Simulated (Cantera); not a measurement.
Input (Python, Cantera) and output of one run.

```python
import numpy as np
import cantera as ct

gas_names = """
    H2O2 KOH
""".split()
cond_names = """
    K(cr) K(L)
""".split()


# ... load() reads the species with a 1 bar reference pressure and builds the phases ...
species = {s.name: s for s in load("nasa_gas.yaml", gas_names) + load("nasa_condensed.yaml", cond_names)}
# Each term lists the table entries of one substance; the one whose range holds T is used.
reactions = {
    'H2O2(g) + 2 K = 2 KOH(g)':
        [(-1, ['H2O2']), (-2, ['K(cr)', 'K(L)']), (2, ['KOH'])],
}


def pick(names, T):
    return next(species[n] for n in names if species[n].thermo.min_temp <= T <= species[n].thermo.max_temp)


results = []
for label, terms in reactions.items():
    print(label)
    print("     T/K   dH/kJ  dS/(J/K)   dG/kJ   log10 K")
    for T in [748, 773, 798, 823, 848, 873, 898, 923, 948, 973, 998]:
        used = [(nu, pick(names, T)) for nu, names in terms]
        dH = sum(nu * s.thermo.h(T) for nu, s in used) / 1e6
        dS = sum(nu * s.thermo.s(T) for nu, s in used) / 1e3
        dG = dH - T * dS / 1e3
        logK = -dG * 1e6 / (ct.gas_constant * T * np.log(10))
        results.append((label, T, dH, dS, dG, logK, [s.name for _, s in used]))
        print(f"{T:8g} {dH:8.1f} {dS:8.1f} {dG:8.1f} {logK:8.2f}")
```

Output:

```
H2O2(g) + 2 K = 2 KOH(g)
     T/K   dH/kJ  dS/(J/K)   dG/kJ   log10 K
     748   -337.3     87.7   -402.9    28.13
     773   -337.6     87.3   -405.1    27.37
     798   -337.8     87.0   -407.3    26.66
     823   -338.1     86.6   -409.4    25.99
     848   -338.4     86.3   -411.6    25.35
     873   -338.7     86.0   -413.7    24.76
     898   -339.0     85.6   -415.9    24.19
     923   -339.3     85.3   -418.0    23.66
     948   -339.6     84.9   -420.1    23.15
     973   -340.0     84.6   -422.3    22.67
     998   -340.3     84.2   -424.4    22.21
```

Cantera with NASA thermochemical tables; ideal gases at 1 bar, condensed phases pure. Condensed species are held in their standard states even where they would react or evaporate.
